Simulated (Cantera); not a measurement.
Standard-state values (1 bar) from the NASA 1993 polynomials, evaluated with Cantera. Values are per mole of reaction as written; species without (g) are pure solids or liquids, kept so even where they would boil at 1 bar. The tables hold silica as quartz up to 1696 K and as liquid above; real silica melts near 1996 K as cristobalite.

### Question
Between 300 and 2323 K, where is each reaction favourable under standard conditions?
- 2 O(g) + SiCl2(g) ⇌ SiO2 + Cl2(g)
- 2 SiO2 ⇌ O2(g) + 2 SiO(g)

### Answer
- 2 O(g) + SiCl2(g) ⇌ SiO2 + Cl2(g): ΔG° is -1139 kJ at 300 K and -462 kJ at 2323 K; it stays negative (K > 1). ΔH° is -1208 kJ and ΔS° -321 J/K at 2323 K.
- 2 SiO2 ⇌ O2(g) + 2 SiO(g): ΔG° is 1457 kJ at 300 K and 436 kJ at 2323 K; it stays positive (K < 1). ΔH° is 1522 kJ and ΔS° 468 J/K at 2323 K.
